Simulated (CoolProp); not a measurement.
A single-stage vapour-compression cycle with the fluid: evaporating at 229.15 K (dew point), condensing at 266.15 K (bubble point), superheat 0 K, subcooling 0 K, compressor efficiency 0.65, no pressure losses. The same conditions are run with several fluids, on thermodynamics alone (safety and materials aside).

Model: reference Helmholtz-energy equation of state of each fluid (R1123: Akasaka 2020; R1234yf: Lemmon 2022; ammonia: Gao 2020; R152A: Outcalt 1996; ethane: Bücker 2006; vinyl chloride: Thol 2022), in CoolProp.

```
fluid           cooling COP  pressure ratio  discharge temperature (K)  refrigerating effect (kJ/kg)  volumetric capacity (kJ/m³)
--------------  -----------  --------------  -------------------------  ----------------------------  ---------------------------
R1123                  3.35             [?]                        [?]                           162                         1700
R1234yf                3.42            4.85                      284.6                           143                          448
ammonia                3.40            5.70                      399.4                          1230                          647
R152A                  3.54            5.33                      316.1                           287                          389
ethane                 3.13            2.95                      301.3                           308                          [?]
vinyl chloride         3.54            5.50                      340.8                           325                          261
```

Task: Some entries are withheld; supply them.

Result: 
- R1123, pressure ratio: 3.85
- R1123, discharge temperature (K): 298.4
- ethane, volumetric capacity (kJ/m³): 3800
